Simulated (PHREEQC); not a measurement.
Ca(OH)2 is added in steps, without added water, to 1 kg of water holding 0.005 mol/kgw HF, 0.0007 mol/kgw NH4HF2 and 2.1e-06 mol/kgw H4SiO4, at 25 °C. O2 is buffered at 0.21 atm. CO2 from the air is kept out. Only these solids could form: Fluorite, Portlandite, SiO2(a).

Base run: PHREEQC, ion-association model, wateq4f.dat. Each further column changes one thing. The table gives pH.

```
Ca(OH)2 added (mol)   base  0.0057 mol/kgw H3PO4 added  diluted 10-fold with water  diluted 2-fold with water  no solid may form
-------------------  -----  --------------------------  --------------------------  -------------------------  -----------------
0                     2.86                        2.42                        3.46                       3.02               2.86
0.0004875             2.92                        2.44                       10.51                       3.15               3.02
0.0008531             2.97                        2.45                       11.00                       3.32               3.14
0.001341              3.05                        2.46                       11.28                       4.05               3.33
0.001706              3.14                        2.48                       11.40                      10.36               3.50
0.002194              3.33                        2.51                       11.53                      11.05               3.80
0.002559              3.63                        2.53                       11.60                      11.25               4.20
0.003047              9.31                        2.59                       11.68                      11.42               9.33
0.003413             10.64                        2.64                       11.73                      11.51              10.60
0.0039               11.12                        2.74                       11.79                      11.61              11.08
```

SiF6-2 is the database's only silicon fluoride. H3PO4, which wateq4f.dat lacks, is added to it with the constant of phreeqc.dat. In at least one series the solution becomes supersaturated in solids that the run did not let form, among them Fluorite. Solids allowed in the column '0.0057 mol/kgw H3PO4 added': Fluorite, Portlandite, Hydroxyapatite, Fluorapatite, SiO2(a).
